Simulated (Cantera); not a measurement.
An isothermal, constant-pressure homogeneous reactor starts with C2H6 : O2 : N2 = 0.005 : 0.027 : 1 (molar parts), at 925 K and 1.01 bar. Integrator tolerance rtol = 1e-08.

Detailed kinetics in Cantera: GRI-Mech 3.0 (53 species, 325 reactions). Below about 1000 K GRI-Mech 3.0 lacks low-temperature oxidation paths. The temperature is held fixed by assumption; the heat of reaction is taken as removed at once.

**Question.** What does this change do: pressure from 1.01 bar to 9.10 bar?

**Answer.** 
```csv
quantity,before,after
x(C2H6) at 10.0 s,0.00436 (gas-phase equilibrium <1e-12),4.56e-11 (gas-phase equilibrium <1e-12)
x(O2) at 10.0 s,0.0259 (gas-phase equilibrium 0.00918),0.0104 (gas-phase equilibrium 0.00918)
x(CH2CO) at 10.0 s,1.77e-6 (gas-phase equilibrium <1e-12),2.66e-7 (gas-phase equilibrium <1e-12)
x(NO2) at 10.0 s,<1e-12 (gas-phase equilibrium 5.94e-8),6.93e-12 (gas-phase equilibrium 1.78e-7)
x(CH3) at 10.0 s,4.52e-10 (gas-phase equilibrium <1e-12),1.13e-10 (gas-phase equilibrium <1e-12)
x(H2O) at 10.0 s,0.000462 (gas-phase equilibrium 0.0145),0.0145 (gas-phase equilibrium 0.0145)
```

**Question.** What does this change do: temperature 925 to 1025 K?

**Answer.** 
| quantity | before | after |
|---|---|---|
| x(C2H6) at 10.0 s | 0.00436 (gas-phase equilibrium <1e-12) | <1e-12 (gas-phase equilibrium <1e-12) |
| x(O2) at 10.0 s | 0.0259 (gas-phase equilibrium 0.00918) | 0.00918 (gas-phase equilibrium 0.00918) |
| x(CH2CO) at 10.0 s | 1.77e-6 (gas-phase equilibrium <1e-12) | <1e-12 (gas-phase equilibrium <1e-12) |
| x(NO2) at 10.0 s | <1e-12 (gas-phase equilibrium 5.94e-8) | 3.13e-9 (gas-phase equilibrium 9.07e-8) |
| x(CH3) at 10.0 s | 4.52e-10 (gas-phase equilibrium <1e-12) | <1e-12 (gas-phase equilibrium <1e-12) |
| x(H2O) at 10.0 s | 0.000462 (gas-phase equilibrium 0.0145) | 0.0145 (gas-phase equilibrium 0.0145) |
